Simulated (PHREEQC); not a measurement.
**Leach liquor with hard or scaling water**

Solution A (0.028 mol/kgw HCl, 0.00038 mol/kgw LiCl and 0.19 mol/kgw Na2SO4) is mixed with solution B (1.2 mmol/kgw BaCl2, 0.31 mmol/kgw NaHCO3 and 3.5 mmol/kgw NaCl) at 13 °C; shares are by mass of water, 1 kg in all. The system is closed to CO2. Only these solids could form: Barite, Burkeite, Halite, Mirabilite, Nahcolite, Natron, Thenardite, Trona.

The series has 21 steps of share of solution B, from 0 to 1.

Equilibrium calculation in PHREEQC: Pitzer model, pitzer.dat.

Question: Which solids form, in which order, and at which step of the series does each first stand?

Answer: Barite from share of solution B = 0.05 (pH 2.20), last present at share of solution B = 0.95.

Question: Between which two steps does the pH jump most, and from what to what?

Answer: Between share of solution B = 0.95 and 1: from 3.14 to 8.31.

Species that the database lacks are ignored. Constants without temperature data keep their 25 °C values here.
